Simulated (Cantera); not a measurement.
Charge: 1 mol SiC, a varied amount of O2, 24 mol H2, at 41.0 mbar.

These are equilibrium values from Cantera (NASA tables, ideal gas, pure condensed phases), not measurements of a reactor. Candidate condensed phases: C, C6H6, C7H8, C8H18, H2O, Si, SiC, SiO2; 123 gas species. Mutual solubility and eutectic melting of coexisting phases are not modelled. The tables hold silica as quartz up to 1696 K and as liquid above; real silica turns to tridymite and cristobalite and melts near 1996 K. Equilibrium is a limit: real reactors are often held back by kinetics, nucleation or transport.

Stable condensed phases, one row left out:

```
T in K \ n(O2) in mol
         0.0052  0.008  0.012  0.019  0.029  0.044  0.068    0.1   0.16   0.25   0.38   0.58   0.88
   1800       A      A      A      A      A      A      A      A      A      A      A      A      A
   1725       A      A      A      A      A      A      A      A      A      A      A      A      A
   1650       A      A      A      A      A      A      A      A      A      A      A      A      A
   1500       A      A      A      A      A      A      A      A      B      B      B      B      B
   1425       A      A      A      A      B      B      B      B      B      B      B      B      B
   1350       B      B      B      B      B      B      B      B      B      B      B      B      B
   1275       B      B      B      B      B      B      B      B      B      B      C      C      C
   1200       B      B      B      B      B      B      C      C      C      C      C      C      C
   1125       B      B      B      B      B      C      C      C      C      C      C      C      C
   1050       B      B      B      B      B      B      C      C      C      C      C      C      C
```

A: SiC; B: SiC + SiO2; C: C + SiC + SiO2.

Question: Give the row for 1575 K.

Answer: 0.0052: SiC; 0.008: SiC; 0.012: SiC; 0.019: SiC; 0.029: SiC; 0.044: SiC; 0.068: SiC; 0.1: SiC; 0.16: SiC; 0.25: SiC; 0.38: SiC; 0.58: SiC + SiO2; 0.88: SiC + SiO2.
